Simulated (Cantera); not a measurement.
## Dilute partial oxidation

An isothermal, constant-pressure homogeneous reactor starts with 0.486 % C2H6, 0.406 % O2, 99.1 % N2, equivalence ratio 4.2, at 1400 K and 9.87 atm.

Detailed kinetics in Cantera: GRI-Mech 3.0 (53 species, 325 reactions).

```csv
t (s),x C2H6,x O2,x HCN,x OH,x NO
5.00e-6,0.00485,0.00406,<1e-12,1.07e-8,<1e-12
1.60e-5,0.00481,0.00406,<1e-12,1.13e-7,<1e-12
5.13e-5,0.00435,0.00401,1.23e-10,5.43e-7,5.98e-11
0.000164,0.00250,0.00368,1.60e-9,9.88e-7,7.66e-10
0.000527,0.000189,0.00198,3.45e-8,9.45e-7,1.21e-8
0.00169,2.85e-5,0.000761,7.51e-8,1.33e-7,1.58e-8
0.00541,1.06e-5,0.000312,8.78e-8,2.75e-8,1.17e-8
0.0173,3.74e-6,0.000116,9.23e-8,7.73e-9,8.40e-9
0.0555,1.13e-6,3.52e-5,9.37e-8,2.73e-9,6.08e-9
0.178,4.36e-7,6.17e-6,9.41e-8,1.39e-9,4.09e-9
0.570,3.32e-7,1.19e-7,9.43e-8,1.16e-9,1.79e-9
1.82,3.13e-7,<1e-12,9.44e-8,1.11e-9,1.52e-10
5.85,2.77e-7,<1e-12,9.42e-8,1.03e-9,1.72e-11
18.7,2.39e-7,<1e-12,9.35e-8,9.44e-10,1.51e-11
60.0,2.20e-7,<1e-12,9.16e-8,7.98e-10,1.13e-11
```
x: mole fraction; the columns are a selection and need not sum to one.

Equilibrium at this temperature and pressure: C2H6 2.90e-9, O2 <1e-12, HCN 0.00141, OH <1e-12, NO <1e-12 (gas phase only).
